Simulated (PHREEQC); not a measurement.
PHREEQC input (ion-association model, wateq4f.dat):

```
SOLUTION 1
  temp 60
  units mol/kgw
  pH 7 charge
  Cl 0.042
  Fe(3) 0.014
  S(6) 0.121132
  Mg 0.12
  Na 0.0022
END
```

Output (species under 1e-12 mol/kgw left out):

```
Initial solution 1.

-----------------------------Solution composition------------------------------

	Elements           Molality       Moles

	Cl                4.200e-02   4.200e-02
	Fe(3)             1.400e-02   1.400e-02
	Mg                1.200e-01   1.200e-01
	Na                2.200e-03   2.200e-03
	S(6)              1.211e-01   1.211e-01

----------------------------Description of solution----------------------------

                                       pH  =   2.868      Charge balance
                                       pe  =   4.000
                        Activity of water  =   0.996
                 Ionic strength (mol/kgw)  =   2.094e-01
                       Mass of water (kg)  =   1.000e+00
                 Total alkalinity (eq/kg)  =  -2.806e-02
                       Temperature (°C)  =  60.00
                  Electrical balance (eq)  =   9.011e-11
 Percent error, 100*(Cat-|An|)/(Cat+|An|)  =   0.00
                               Iterations  =  11
                                  Total H  = 1.110241e+02
                                  Total O  = 5.599657e+01

----------------------------Distribution of species----------------------------

                                               Log       Log       Log    mole V
   Species          Molality    Activity  Molality  Activity     Gamma  cm³/mol

   H+              1.728e-03   1.356e-03    -2.763    -2.868    -0.105      0.00
   OH-             9.916e-11   6.818e-11   -10.004   -10.166    -0.163     (0)
   H2O             5.551e+01   9.963e-01     1.744    -0.002     0.000     18.32
Cl            4.200e-02
   Cl-             4.178e-02   2.894e-02    -1.379    -1.539    -0.160     (0)
   FeCl+2          2.123e-04   5.765e-05    -3.673    -4.239    -0.566     (0)
   FeCl2+          3.785e-06   2.761e-06    -5.422    -5.559    -0.137     (0)
   FeCl3           7.612e-09   7.988e-09    -8.119    -8.098     0.021     (0)
Fe(3)         1.400e-02
   FeSO4+          6.949e-03   5.017e-03    -2.158    -2.300    -0.142     (0)
   FeOH+2          2.698e-03   7.328e-04    -2.569    -3.135    -0.566     (0)
   Fe(SO4)2-       1.592e-03   1.161e-03    -2.798    -2.935    -0.137     (0)
   Fe(OH)2+        8.010e-04   5.846e-04    -3.096    -3.233    -0.137     (0)
   Fe2(OH)2+4      6.184e-04   3.961e-06    -3.209    -5.402    -2.193     (0)
   Fe+3            2.157e-04   2.444e-05    -3.666    -4.612    -0.946     (0)
   FeCl+2          2.123e-04   5.765e-05    -3.673    -4.239    -0.566     (0)
   FeHSO4+2        7.582e-05   2.145e-05    -4.120    -4.669    -0.548     (0)
   Fe3(OH)4+5      7.190e-05   2.688e-08    -4.143    -7.571    -3.427     (0)
   FeCl2+          3.785e-06   2.761e-06    -5.422    -5.559    -0.137     (0)
   Fe(OH)3         2.065e-07   2.167e-07    -6.685    -6.664     0.021     (0)
   FeCl3           7.612e-09   7.988e-09    -8.119    -8.098     0.021     (0)
Mg            1.200e-01
   MgSO4           7.159e-02   7.513e-02    -1.145    -1.124     0.021     (0)
   Mg+2            4.841e-02   1.528e-02    -1.315    -1.816    -0.501     (0)
   MgOH+           9.201e-10   6.896e-10    -9.036    -9.161    -0.125     (0)
Na            2.200e-03
   Na+             2.082e-03   1.511e-03    -2.682    -2.821    -0.139     (0)
   NaSO4-          1.184e-04   8.641e-05    -3.927    -4.063    -0.137     (0)
S(6)          1.211e-01
   MgSO4           7.159e-02   7.513e-02    -1.145    -1.124     0.021     (0)
   SO4-2           3.513e-02   9.358e-03    -1.454    -2.029    -0.574     (0)
   FeSO4+          6.949e-03   5.017e-03    -2.158    -2.300    -0.142     (0)
   HSO4-           4.085e-03   2.906e-03    -2.389    -2.537    -0.148     (0)
   Fe(SO4)2-       1.592e-03   1.161e-03    -2.798    -2.935    -0.137     (0)
   NaSO4-          1.184e-04   8.641e-05    -3.927    -4.063    -0.137     (0)
   FeHSO4+2        7.582e-05   2.145e-05    -4.120    -4.669    -0.548     (0)

------------------------------Saturation indices-------------------------------

  Phase               SI** log IAP   log K(333 K,   1 atm)

  Brucite         -10.84      3.92   14.75  Mg(OH)2
  Epsomite         -1.93     -3.86   -1.92  MgSO4:7H2O
  Fe(OH)2.7Cl.3     5.70      2.66   -3.04  Fe(OH)2.7Cl0.3
  Fe(OH)3(a)       -0.90      3.99    4.89  Fe(OH)3
  Goethite          6.10      3.99   -2.12  FeOOH
  H2(g)           -13.74    -17.02   -3.29  H2
  H2O(g)           -0.70     -0.00    0.70  H2O
  Halite           -6.01     -4.36    1.65  NaCl
  Hematite         14.36      7.98   -6.38  Fe2O3
  Jarosite-Na       4.55     -3.52   -8.07  NaFe3(SO4)2(OH)6
  JarositeH         6.07     -3.57   -9.64  (H3O)Fe3(SO4)2(OH)6
  Maghemite         1.59      7.98    6.39  Fe2O3
  Mirabilite       -8.03     -7.69    0.35  Na2SO4:10H2O
  O2(g)           -45.17    -48.23   -3.06  O2
  Thenardite       -7.45     -7.67   -0.22  Na2SO4

**For a gas, SI = log10(fugacity). Fugacity = pressure * phi / 1 atm.
  For ideal gases, phi = 1.
```

No solid was allowed to form. The solution is supersaturated, for example in Jarosite-Na, Hematite (slow to form), so a real one may precipitate; this is no full list. Species that the database lacks are ignored. At this temperature some constants are extrapolated from 25 °C, and those without enthalpy data are left unchanged. Rows of some solids may be left out of the saturation table. The pe isn't typed and stays at its default of 4, so the indices of metals, sulfur and redox gases mean little. Solids whose constants lack an enthalpy keep their 25 °C log K in the table.
